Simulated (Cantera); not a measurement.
Feed: 1 mol CO, 0.09 mol NH3, at 1802 °C and 0.133 bar.

Equilibrium computed with Cantera from the NASA thermochemical tables; the gas is ideal and each condensed phase is pure. Candidate condensed phases: C, C6H6, C7H8, C8H18, H2O; 136 gas species. Equilibrium is a limit: real reactors are often held back by kinetics, nucleation or transport.

Base state: CO 0.846, H2 0.113, N2 0.0381, H 0.00245, HCN 5.84e-5, CO2 3.81e-5, H2O 2.47e-5 (mole fractions); condensed: gas only.

Task: What changes in the equilibrium state with this change: CO replaced by C2H4?

Result: 
| species | before | after |
|---|---|---|
| H2 | 0.113 | 0.970 |
| N2 | 0.0381 | 0.0191 |
| H | 0.00245 | 0.00718 |
| CO | 0.846 | 0 |
| CO2 | 3.81e-5 | 0 |
| H2O | 2.47e-5 | 0 |
| C2H2 (acetylene) | 2.89e-7 | 0.00120 |
| C(graphite), mol | 0 | 1.99 |

Task: What changes in the equilibrium state with this change: CO replaced by C3H6?

Result: 
```tsv
species	before	after
H2	0.113	0.976
N2	0.0381	0.0129
H	0.00245	0.00721
CO	0.846	0
CO2	3.81e-5	0
H2O	2.47e-5	0
C2H2 (acetylene)	2.89e-7	0.00121
CH4	2.71e-8	4.45e-5
HNC	3.78e-6	0.000143
C(graphite), mol	0	2.98
```
